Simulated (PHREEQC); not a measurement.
Part of a PHREEQC output (ion-association model, phreeqc.dat) (species under 1e-09 mol/kgw left out):

```
Initial solution 1.

-----------------------------Solution composition------------------------------

	Elements           Molality       Moles

	Al                4.700e-02   4.700e-02
	Br                1.300e-03   1.300e-03
	Cl                1.410e-01   1.410e-01
	Mn(2)             8.700e-04   8.700e-04
	S(6)              8.700e-04   8.700e-04

----------------------------Description of solution----------------------------

                                       pH  =   2.942      Charge balance
                                       pe  =   4.000
    Specific Conductance (µS/cm,  25°C)  = 12562
                        Density (g/cm³)  =   1.00278
                               Volume (L)  =   1.00372
                        Activity of water  =   0.997
                 Ionic strength (mol/kgw)  =   2.817e-01
                       Mass of water (kg)  =   1.000e+00
                 Total alkalinity (eq/kg)  =  -1.300e-03
                       Temperature (°C)  =  25.00
                  Electrical balance (eq)  =   4.583e-12
 Percent error, 100*(Cat-|An|)/(Cat+|An|)  =   0.00
                               Iterations  =  12
                                  Total H  = 1.110141e+02
                                  Total O  = 5.550986e+01

----------------------------Distribution of species----------------------------

                                               Log       Log       Log    mole V
   Species          Molality    Activity  Molality  Activity     Gamma  cm³/mol

   H+              1.458e-03   1.144e-03    -2.836    -2.942    -0.105      0.00
   H2O             5.551e+01   9.967e-01     1.744    -0.001     0.000     18.07
Al            4.700e-02
   Al+3            4.610e-02   5.192e-03    -1.336    -2.285    -0.948    -40.67
   AlSO4+          7.390e-04   5.211e-04    -3.131    -3.283    -0.152     (0)
   AlOH+2          1.623e-04   4.494e-05    -3.790    -4.347    -0.558    -26.84
   Al(SO4)2-       7.416e-07   5.230e-07    -6.130    -6.282    -0.152     (0)
   Al(OH)2+        4.230e-07   3.068e-07    -6.374    -6.513    -0.139     (0)
   AlHSO4+2        1.812e-07   5.286e-08    -6.742    -7.277    -0.535     (0)
Br            1.300e-03
   Br-             1.300e-03   8.634e-04    -2.886    -3.064    -0.178     25.00
Cl            1.410e-01
   Cl-             1.409e-01   9.724e-02    -0.851    -1.012    -0.161     18.53
   MnCl+           1.215e-04   8.710e-05    -3.915    -4.060    -0.145     -2.85
   MnCl2           3.465e-06   3.697e-06    -5.460    -5.432     0.028     85.89
   MnCl3-          1.381e-07   9.901e-08    -6.860    -7.004    -0.145     44.53
Mn(2)         8.700e-04
   Mn+2            7.437e-04   2.199e-04    -3.129    -3.658    -0.529    -17.22
   MnCl+           1.215e-04   8.710e-05    -3.915    -4.060    -0.145     -2.85
   MnCl2           3.465e-06   3.697e-06    -5.460    -5.432     0.028     85.89
   MnSO4           1.163e-06   1.241e-06    -5.934    -5.906     0.028     22.54
   MnCl3-          1.381e-07   9.901e-08    -6.860    -7.004    -0.145     44.53
S(6)          8.700e-04
   AlSO4+          7.390e-04   5.211e-04    -3.131    -3.283    -0.152     (0)
   SO4-2           1.234e-04   3.174e-05    -3.909    -4.498    -0.590     16.40
   HSO4-           4.803e-06   3.530e-06    -5.318    -5.452    -0.134     40.72
   MnSO4           1.163e-06   1.241e-06    -5.934    -5.906     0.028     22.54
   Al(SO4)2-       7.416e-07   5.230e-07    -6.130    -6.282    -0.152     (0)
   AlHSO4+2        1.812e-07   5.286e-08    -6.742    -7.277    -0.535     (0)

------------------------------Saturation indices-------------------------------

  Phase               SI** log IAP   log K(298 K,   1 atm)

  Al(OH)3(a)       -4.26      6.54   10.80  Al(OH)3
  Gibbsite         -1.57      6.54    8.11  Al(OH)3
  H2(g)           -13.93    -17.03   -3.10  H2
  H2O(g)           -1.50     -0.00    1.50  H2O
  Hausmannite     -40.48     20.55   61.03  Mn3O4
  Manganite       -16.18      9.16   25.34  MnOOH
  O2(g)           -55.42    -58.32   -2.89  O2
  Pyrochroite     -12.98      2.22   15.20  Mn(OH)2
  Pyrolusite      -25.28     16.10   41.38  MnO2:H2O

**For a gas, SI = log10(fugacity). Fugacity = pressure * phi / 1 atm.
  For ideal gases, phi = 1.
```

Question: What share of the Mn does its main species hold, and what mean charge does dissolved Mn carry?

Answer: Mn+2 holds 85 % of the Mn; over all its species the charge per Mn is 1.85.

Precipitation was switched off in this run. Rows of some solids may be left out of the saturation table. The pe isn't typed and stays at its default of 4, so the indices of metals, sulfur and redox gases mean little.
